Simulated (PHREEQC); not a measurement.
## Alkaline etch or developer: an equilibrium model

Make-up at 25 °C: 0.0082 mol/kgw NH3, 3.5e-05 mol/kgw H4SiO4 and 0.035 mol/kgw Na2CO3. Closed to the air; pH follows from the charge balance.

Computed with PHREEQC (ion-association model, phreeqc.dat).

Q: Give the saturation index SI = log(IAP/K) of SiO2(a) (SiO2), Chalcedony (SiO2), before anything precipitates. Which could form?

A: SiO2(a) -3.20; Chalcedony -2.36. All of them are undersaturated. (pH 11.16.)

A positive SI says that a solid can form, not how fast.
